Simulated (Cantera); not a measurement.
An adiabatic, constant-pressure homogeneous reactor starts with 4.59 % C2H4, 15.1 % O2, 80.3 % N2, at 1750 K and 825 Torr.

Computed with Cantera and GRI-Mech 3.0 (53 species, 325 reactions). GRI-Mech 3.0 was tuned for natural gas; its chemistry of ethylene as a main component is partial and can be far from experiment.

Predict: time of steepest temperature rise; temperature at 10.0 s; equilibrium temperature; x(O2) at 10.0 s; x(OH) at 10.0 s; x(NO2) at 10.0 s; x(H2) at 10.0 s.

time of steepest temperature rise: 16.9 µs
temperature at 10.0 s: 2757 K
equilibrium temperature: 2757 K
x(O2) at 10.0 s: 0.0249 (gas-phase equilibrium 0.0249)
x(OH) at 10.0 s: 0.0144 (gas-phase equilibrium 0.0144)
x(NO2) at 10.0 s: 2.98e-6 (gas-phase equilibrium 2.98e-6)
x(H2) at 10.0 s: 0.00788 (gas-phase equilibrium 0.00788)
